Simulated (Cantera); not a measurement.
Feed: 1 mol Ti, 1.2 mol NH3, 19 mol N2, held at 2173 K and 0.0630 bar.

Cantera equilibrium calculation (NASA polynomials, part measured and part estimated; ideal gas, pure solids and liquids). Candidate condensed phases: Ti, TiN; 10 gas species. TiN: taken at fixed stoichiometry. Equilibrium is a limit: real reactors are often held back by kinetics, nucleation or transport.

Base state: N2 0.911, H2 0.0831, H 0.00554 (mole fractions); condensed: TiN(s).

Q: What changes in the equilibrium state with this change: temperature from 2173 K to 2098.15 K?

A: 
```json
[
 {"species": "N2", "before": "0.911", "after": "0.912"},
 {"species": "H2", "before": "0.0831", "after": "0.0842"},
 {"species": "H", "before": "0.00554", "after": "0.00356"},
 {"species": "TiN(s), mol", "before": "1.000", "after": "1.000"}
]
```
